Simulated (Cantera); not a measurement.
Standard-state values (1 bar) from the NASA 1993 polynomials, evaluated with Cantera. Values are per mole of reaction as written; species without (g) are pure solids or liquids, kept so even where they would boil at 1 bar.

### Question
Between 550 and 675 K, where is each reaction favourable under standard conditions?
- 2 KOH + 2 CH4(g) ⇌ C2H6(g) + 2 H2O(g) + 2 K(g)

### Answer
- 2 KOH + 2 CH4(g) ⇌ C2H6(g) + 2 H2O(g) + 2 K(g): ΔG° is 396 kJ at 550 K and 354 kJ at 675 K; it stays positive (K < 1). ΔH° is 576 kJ and ΔS° 329 J/K at 675 K.
